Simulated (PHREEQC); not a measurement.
Part of a PHREEQC output (ion-association model, phreeqc.dat) (species under 1e-09 mol/kgw left out):

```
Initial solution 1.

-----------------------------Solution composition------------------------------

	Elements           Molality       Moles

	F                 1.750e-02   1.750e-02
	N(-3)             1.500e-03   1.500e-03
	S(6)              4.200e-05   4.200e-05

----------------------------Description of solution----------------------------

                                       pH  =   2.608      Charge balance
                                       pe  =   4.000
    Specific Conductance (µS/cm,  25°C)  = 1188
                        Density (g/cm³)  =   0.99723
                               Volume (L)  =   1.00316
                        Activity of water  =   1.000
                 Ionic strength (mol/kgw)  =   4.160e-03
                       Mass of water (kg)  =   1.000e+00
                 Total alkalinity (eq/kg)  =  -1.608e-02
                       Temperature (°C)  =  25.00
                  Electrical balance (eq)  =  -1.430e-12
 Percent error, 100*(Cat-|An|)/(Cat+|An|)  =  -0.00
                               Iterations  =   7
                                  Total H  = 1.110345e+02
                                  Total O  = 5.550638e+01

----------------------------Distribution of species----------------------------

                                               Log       Log       Log    mole V
   Species          Molality    Activity  Molality  Activity     Gamma  cm³/mol

   H+              2.626e-03   2.464e-03    -2.581    -2.608    -0.028      0.00
   H2O             5.551e+01   9.996e-01     1.744    -0.000     0.000     18.07
F             1.750e-02
   HF              1.326e-02   1.327e-02    -1.878    -1.877     0.000     12.50
   F-              3.853e-03   3.590e-03    -2.414    -2.445    -0.031     -1.28
   HF2-            1.960e-04   1.828e-04    -3.708    -3.738    -0.030     22.09
N(-3)         1.500e-03
   NH4+            1.499e-03   1.395e-03    -2.824    -2.855    -0.031     17.99
   NH4SO4-         5.085e-07   4.743e-07    -6.294    -6.324    -0.030     37.65
S(6)          4.200e-05
   SO4-2           3.471e-05   2.639e-05    -4.459    -4.579    -0.119     14.64
   HSO4-           6.777e-06   6.321e-06    -5.169    -5.199    -0.030     40.31
   NH4SO4-         5.085e-07   4.743e-07    -6.294    -6.324    -0.030     37.65

------------------------------Saturation indices-------------------------------

  Phase               SI** log IAP   log K(298 K,   1 atm)

  H2(g)           -13.27    -16.37   -3.10  H2
  H2O(g)           -1.50     -0.00    1.50  H2O
  NH3(g)          -11.29     -9.49    1.80  NH3
  O2(g)           -56.75    -59.65   -2.89  O2

**For a gas, SI = log10(fugacity). Fugacity = pressure * phi / 1 atm.
  For ideal gases, phi = 1.
```

Task: What share of the S does its main species hold, and what mean charge does dissolved S carry?

Result: SO4-2 holds 83 % of the S; over all its species the charge per S is -1.83.

Precipitation was switched off in this run. Rows of some solids may be left out of the saturation table. The pe isn't typed and stays at its default of 4, so the indices of metals, sulfur and redox gases mean little. The printed conductance leaves out ions that have no diffusion coefficient in the database.
